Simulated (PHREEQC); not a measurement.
Part of a PHREEQC output (ion-association model, phreeqc.dat) (species under 1e-09 mol/kgw left out):

```
Initial solution 1.

-----------------------------Solution composition------------------------------

	Elements           Molality       Moles

	B                 2.200e-03   2.200e-03
	Cu(2)             3.700e-03   3.700e-03
	F                 8.800e-03   8.800e-03
	N(5)              7.400e-03   7.400e-03
	Na                5.000e-01   5.000e-01
	S(6)              2.500e-01   2.500e-01

----------------------------Description of solution----------------------------

                                       pH  =   3.109      Charge balance
                                       pe  =   4.000
    Specific Conductance (µS/cm,  20°C)  = 26795
                        Density (g/cm³)  =   1.03008
                               Volume (L)  =   1.00619
                        Activity of water  =   0.988
                 Ionic strength (mol/kgw)  =   6.056e-01
                       Mass of water (kg)  =   1.000e+00
                 Total alkalinity (eq/kg)  =  -8.800e-03
                       Temperature (°C)  =  20.00
                  Electrical balance (eq)  =   3.692e-13
 Percent error, 100*(Cat-|An|)/(Cat+|An|)  =   0.00
                               Iterations  =  11
                                  Total H  = 1.110213e+02
                                  Total O  = 5.653176e+01

----------------------------Distribution of species----------------------------

                                               Log       Log       Log    mole V
   Species          Molality    Activity  Molality  Activity     Gamma  cm³/mol

   H+              1.023e-03   7.773e-04    -2.990    -3.109    -0.119      0.00
   H2O             5.551e+01   9.882e-01     1.744    -0.005     0.000     18.05
B             2.200e-03
   H3BO3           9.711e-04   1.116e-03    -3.013    -2.952     0.061     38.83
   BF4-            9.259e-04   6.872e-04    -3.033    -3.163    -0.129     (0)
   BF3OH-          1.812e-04   1.345e-04    -3.742    -3.871    -0.129     (0)
   BF2(OH)2-       1.209e-04   8.971e-05    -3.918    -4.047    -0.129     (0)
   BF(OH)3-        8.993e-07   6.675e-07    -6.046    -6.176    -0.129     (0)
   H2BO3-          1.015e-09   7.533e-10    -8.994    -9.123    -0.129     (0)
Cu(2)         3.700e-03
   CuSO4           2.122e-03   2.439e-03    -2.673    -2.613     0.061     12.42
   Cu+2            1.564e-03   3.733e-04    -2.806    -3.428    -0.622    -25.37
   CuF+            1.384e-05   1.027e-05    -4.859    -4.988    -0.129     (0)
   CuOH+           7.433e-09   4.746e-09    -8.129    -8.324    -0.195     (0)
F             8.800e-03
   F-              2.557e-03   1.584e-03    -2.592    -2.800    -0.208     -0.72
   HF              1.469e-03   1.689e-03    -2.833    -2.772     0.061     12.26
   BF4-            9.259e-04   6.872e-04    -3.033    -3.163    -0.129     (0)
   NaF             2.437e-04   2.801e-04    -3.613    -3.553     0.061      7.06
   BF3OH-          1.812e-04   1.345e-04    -3.742    -3.871    -0.129     (0)
   BF2(OH)2-       1.209e-04   8.971e-05    -3.918    -4.047    -0.129     (0)
   CuF+            1.384e-05   1.027e-05    -4.859    -4.988    -0.129     (0)
   HF2-            1.326e-05   9.845e-06    -4.877    -5.007    -0.129     22.48
   BF(OH)3-        8.993e-07   6.675e-07    -6.046    -6.176    -0.129     (0)
N(5)          7.400e-03
   NO3-            7.400e-03   4.428e-03    -2.131    -2.354    -0.223     29.74
Na            5.000e-01
   Na+             4.274e-01   3.073e-01    -0.369    -0.512    -0.143     -0.80
   NaSO4-          7.238e-02   4.944e-02    -1.140    -1.306    -0.166     20.79
   NaF             2.437e-04   2.801e-04    -3.613    -3.553     0.061      7.06
S(6)          2.500e-01
   SO4-2           1.725e-01   3.315e-02    -0.763    -1.480    -0.716     16.49
   NaSO4-          7.238e-02   4.944e-02    -1.140    -1.306    -0.166     20.79
   HSO4-           3.033e-03   2.251e-03    -2.518    -2.648    -0.129     40.54
   CuSO4           2.122e-03   2.439e-03    -2.673    -2.613     0.061     12.42

------------------------------Saturation indices-------------------------------

  Phase               SI** log IAP   log K(293 K,   1 atm)

  H2(g)           -14.26    -17.35   -3.09  H2
  H2O(g)           -1.64     -0.01    1.63  H2O
  O2(g)           -56.48    -59.34   -2.85  O2

**For a gas, SI = log10(fugacity). Fugacity = pressure * phi / 1 atm.
  For ideal gases, phi = 1.
```

What share of the Cu does its main species hold, and what mean charge does dissolved Cu carry?

CuSO4 holds 57 % of the Cu; over all its species the charge per Cu is 0.85.

Precipitation was switched off in this run. Real BF4- forms and hydrolyses slowly; the run takes it at equilibrium. Rows of some solids may be left out of the saturation table. The pe isn't typed and stays at its default of 4, so the indices of metals, sulfur and redox gases mean little.
